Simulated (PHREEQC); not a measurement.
PHREEQC input (ion-association model, phreeqc.dat):

```
SOLUTION 1
  temp 25
  units mmol/kgw
  pH 7 charge
  C(4) 14
END
USE solution 1
INCREMENTAL_REACTIONS true
KINETICS 1
  Quartz
    -formula SiO2
    -m0 0.04
    -parms 2.9 1
  -steps 30000 17500 27900 43600 70000 111000 175000 279000 436000 700000 1.11e+06 1.75e+06 2.79e+06 4.36e+06 7e+06 1.11e+07
  -cvode true
EQUILIBRIUM_PHASES 1
  CO2(g) -0.5 10
  O2(g) -0.68 10
SELECTED_OUTPUT 1
  -reset false
  -pH true
  -pe true
  -ionic_strength true
  -water true
  -kinetic_reactants Quartz
  -totals C Si C(-4) C(4)
  -molalities H+ H4SiO4 CO3-2 OH- O2 HCO3- CO2 (CO2)2 H3SiO4- H2SiO4-2
  -saturation_indices Quartz
PRINT
  -reset false
END
```

Selected output (columns that matter, 16 of 16 rows; time (s) added in front):

```
time (s)	Si	m_H4SiO4	si_Quartz	dk_Quartz
30000	7.0715e-11	7.0715e-11	-6.1699	-7.0715e-11
47500	1.1197e-10	1.1197e-10	-5.9703	-4.1251e-11
75400	1.7773e-10	1.7773e-10	-5.7697	-6.5765e-11
119000	2.805e-10	2.805e-10	-5.5715	-1.0277e-10
189000	4.4551e-10	4.4551e-10	-5.3706	-1.65e-10
300000	7.0715e-10	7.0715e-10	-5.1699	-2.6165e-10
475000	1.1197e-09	1.1197e-09	-4.9703	-4.125e-10
754000	1.7773e-09	1.7773e-09	-4.7697	-6.5764e-10
1.19e+06	2.805e-09	2.805e-09	-4.5715	-1.0277e-09
1.89e+06	4.455e-09	4.4549e-09	-4.3706	-1.65e-09
3e+06	7.0712e-09	7.0712e-09	-4.1699	-2.6163e-09
4.75e+06	1.1196e-08	1.1196e-08	-3.9704	-4.1246e-09
7.54e+06	1.7771e-08	1.7771e-08	-3.7697	-6.5753e-09
1.19e+07	2.8045e-08	2.8045e-08	-3.5716	-1.0274e-08
1.89e+07	4.4538e-08	4.4538e-08	-3.3707	-1.6493e-08
3e+07	7.0684e-08	7.0683e-08	-3.1701	-2.6145e-08
```
